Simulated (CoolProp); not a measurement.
The fluid at 298.15 K and 1.01 MPa (stagnation) flows isentropically through a choked orifice. The same conditions are run with several fluids, on thermodynamics alone (safety and materials aside).

Values from CoolProp's reference Helmholtz-energy equation of state of each fluid (R13: Platzer 1990; CHF3 (R23): Penoncello 2003; dry air: Lemmon 2000; normal hydrogen: Leachman 2009; C2F6 (R116): Lemmon 2006). The equations of Platzer and Polt are older, rougher fits. Blends and air are pseudo-pure fits.

```csv
fluid,throat to inlet pressure ratio,mass flux (kg/(m² s)),throat temperature (K)
R13,0.582,4340,276.0
CHF3 (R23),0.567,3610,269.3
dry air,0.527,2370,247.9
normal hydrogen,0.524,625,247.1
C2F6 (R116),0.599,4890,284.1
```
